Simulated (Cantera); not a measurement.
**Ti(OiPr)4 + N2 + H2O (titanium nitride, carbide and oxide coatings)**

Charge: 1 mol Ti(OiPr)4, a varied amount of N2, 2.7 mol H2O, equilibrated at 0.0133 bar.

These are equilibrium values from Cantera (NASA tables, ideal gas, pure condensed phases), not measurements of a reactor. Candidate condensed phases: C, C6H6, C7H8, C8H18, H2O, Ti, TiC, TiN, TiO, TiO2, Ti2O3, Ti3O5, Ti4O7; 139 gas species. The feed counts by its element totals alone. Mutual solubility and eutectic melting of coexisting phases are not modelled. TiN, TiC: taken at fixed stoichiometry. Condensed phases not in the tables: Magnéli phases beyond Ti4O7, solid solutions among these carbides, nitrides and lower oxides. Equilibrium is a limit: real reactors are often held back by kinetics, nucleation or transport.

### Question
Map the stable condensed phases over T = 1025, 1125, 1225, 1325, 1425, 1525, 1625, 1725, 1825, 1925 K and n(N2) in mol = 0.46, 0.65, 0.91, 1.3, 1.8, 2.5, 3.5, 4.9, 6.8, 9.6.

### Answer
```
T in K \ n(N2) in mol
         0.46 0.65 0.91  1.3  1.8  2.5  3.5  4.9  6.8  9.6
   1925     A    A    A    A    A    A    A    A    A    A
   1825     A    A    A    A    A    A    A    A    A    A
   1725     A    A    A    A    A    A    A    A    A    A
   1625     A    A    A    A    A    A    A    A    A    A
   1525     A    A    A    A    A    A    A    A    A    A
   1425     A    A    A    A    A    A    A    B    C    C
   1325     A    B    B    C    C    C    C    C    C    C
   1225     D    D    C    C    C    C    C    C    C    C
   1125     E    E    E    E    E    E    E    E    E    F
   1025     G    G    G    G    G    G    G    G    G    G
```
A: C + TiC; B: C + TiC + TiN; C: C + TiN; D: C + TiN + Ti3O5; E: C + Ti4O7; F: C + TiN + Ti4O7; G: C + TiO2.
